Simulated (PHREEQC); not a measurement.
Solution (65 °C): 12 mmol/kgw Na2SO4, 0.22 mmol/kgw SrCl2 and 150 mmol/kgw NaCl. Closed to the air; pH follows from the charge balance.

Computed with PHREEQC (ion-association model, wateq4f.dat).

Each row changes one thing in this solution. This is a speciation only: nothing precipitates in the calculation.

```tsv
case	Sr+2 (mol/kgw)	SI of Halite (NaCl)
as made	0.000180	-3.54
Na2SO4 left out	0.000220	-3.58
diluted 10-fold with water	1.99e-5	-5.37
NaCl left out	0.000123	-6.82
temperature from 65 to 45 °C	0.000183	-3.49
NaCl from 0.15 to 0.015 mol/kgw	0.000135	-5.08
temperature from 65 to 20 °C	0.000188	-3.43
```

Some of these states are supersaturated (in Celestite, for instance). Constants without temperature data keep their 25 °C values here.
